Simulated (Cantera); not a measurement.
Source: NASA polynomial tables (part measured, part estimated), evaluated in Cantera. Values are per mole of reaction as written; species without (g) are pure solids or liquids, kept so even where they would boil at 1 bar. TiC: taken at fixed stoichiometry.

Problem. Between 400 and 550 K, where is each reaction favourable under standard conditions?
- 7 TiCl₂ + CCl₄(g) = 6 TiCl₃(g) + TiC
- C + 2 TiCl₄(g) = CCl₄(g) + 2 TiCl₂
- 2 C + TiCl₄ = TiC + CCl₄(g)

Solution. 
- 7 TiCl₂ + CCl₄(g) = 6 TiCl₃(g) + TiC: ΔG° is -116 kJ at 400 K and -260 kJ at 550 K; it stays negative (K > 1). ΔH° is 260 kJ and ΔS° 945 J/K at 550 K.
- C + 2 TiCl₄(g) = CCl₄(g) + 2 TiCl₂: ΔG° is 492 kJ at 400 K and 524 kJ at 550 K; it stays positive (K < 1). ΔH° is 406 kJ and ΔS° -215 J/K at 550 K.
- 2 C + TiCl₄ = TiC + CCl₄(g): ΔG° is 497 kJ at 400 K and 489 kJ at 550 K; it stays positive (K < 1). ΔH° is 515 kJ and ΔS° 47 J/K at 550 K.
